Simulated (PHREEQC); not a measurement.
PHREEQC input (ion-association model, phreeqc.dat):

```
SOLUTION 1
  temp 25
  units mol/kgw
  pH 7 charge
  Cl 0.00034
  Pb 0.00017
  N(5) 5.5e-05
  Na 5.5e-05
END
```

Output (species under 1e-10 mol/kgw left out):

```
Initial solution 1.

-----------------------------Solution composition------------------------------

	Elements           Molality       Moles

	Cl                3.400e-04   3.400e-04
	N(5)              5.500e-05   5.500e-05
	Na                5.500e-05   5.500e-05
	Pb                1.700e-04   1.700e-04

----------------------------Description of solution----------------------------

                                       pH  =   5.766      Charge balance
                                       pe  =   4.000
    Specific Conductance (µS/cm,  25°C)  = 55
                        Density (g/cm³)  =   0.99709
                               Volume (L)  =   1.00297
                        Activity of water  =   1.000
                 Ionic strength (mol/kgw)  =   5.590e-04
                       Mass of water (kg)  =   1.000e+00
                 Total alkalinity (eq/kg)  =   1.992e-17
                       Temperature (°C)  =  25.00
                  Electrical balance (eq)  =   4.500e-16
 Percent error, 100*(Cat-|An|)/(Cat+|An|)  =   0.00
                               Iterations  =   6
                                  Total H  = 1.110124e+02
                                  Total O  = 5.550638e+01

----------------------------Distribution of species----------------------------

                                               Log       Log       Log    mole V
   Species          Molality    Activity  Molality  Activity     Gamma  cm³/mol

   H+              1.758e-06   1.713e-06    -5.755    -5.766    -0.011      0.00
   OH-             6.070e-09   5.909e-09    -8.217    -8.229    -0.012     -4.12
   H2O             5.551e+01   1.000e+00     1.744    -0.000     0.000     18.07
Cl            3.400e-04
   Cl-             3.380e-04   3.290e-04    -3.471    -3.483    -0.012     18.07
   PbCl+           2.007e-06   1.953e-06    -5.697    -5.709    -0.012      7.94
   PbCl2           1.018e-09   1.019e-09    -8.992    -8.992     0.000     34.97
N(5)          5.500e-05
   NO3-            5.488e-05   5.341e-05    -4.261    -4.272    -0.012     29.48
   PbNO3+          1.210e-07   1.178e-07    -6.917    -6.929    -0.012     (0)
Na            5.500e-05
   Na+             5.500e-05   5.355e-05    -4.260    -4.271    -0.012     -1.49
Pb            1.700e-04
   Pb+2            1.661e-04   1.491e-04    -3.780    -3.826    -0.047    -15.57
   PbCl+           2.007e-06   1.953e-06    -5.697    -5.709    -0.012      7.94
   PbOH+           1.744e-06   1.698e-06    -5.758    -5.770    -0.012     (0)
   PbNO3+          1.210e-07   1.178e-07    -6.917    -6.929    -0.012     (0)
   Pb2OH+3         7.223e-09   5.669e-09    -8.141    -8.247    -0.105     (0)
   PbCl2           1.018e-09   1.019e-09    -8.992    -8.992     0.000     34.97
   Pb(OH)2         3.855e-10   3.856e-10    -9.414    -9.414     0.000     (0)

------------------------------Saturation indices-------------------------------

  Phase               SI** log IAP   log K(298 K,   1 atm)

  H2(g)           -19.58    -22.68   -3.10  H2
  H2O(g)           -1.50     -0.00    1.50  H2O
  Halite           -9.32     -7.75    1.57  NaCl
  O2(g)           -44.12    -47.02   -2.89  O2
  Pb(OH)2          -0.44      7.71    8.15  Pb(OH)2

**For a gas, SI = log10(fugacity). Fugacity = pressure * phi / 1 atm.
  For ideal gases, phi = 1.
```

This is a speciation only: nothing precipitates in the calculation. Rows of some solids may be left out of the saturation table. The pe isn't typed and stays at its default of 4, so the indices of metals, sulfur and redox gases mean little.
